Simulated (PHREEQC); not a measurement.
Predominance of Cd at 25 °C: total Cd 0.0002 mol/kgw, S(6) 0.0048, in an inert sodium salt; pH is set by adding NaOH or an inert acid, and the ionic strength runs from 0.025 to 0.17 mol/kgw over the map. No CO2 enters from the air. The second axis is pe, inside the stability field of water, with full redox equilibrium. Only these solids could form: Cd(OH)2, Greenockite, CdMetal.  Each point names the form that holds most of the Cd.

Model: ion-association model, wateq4f.dat, run in PHREEQC.

Problem. Which form predominates at each of these points? (1) pH 10, pe -8.5 (Eh -0.50 V); (2) pH 13, pe -2.5 (Eh -0.15 V); (3) pH 5, pe 11 (Eh 0.65 V).

Solution. (1) Greenockite (solid); (2) Cd(OH)2 (solid); (3) Cd+2.

Phases and species missing from the database can't appear, and slow reactions may keep a real system off this map.
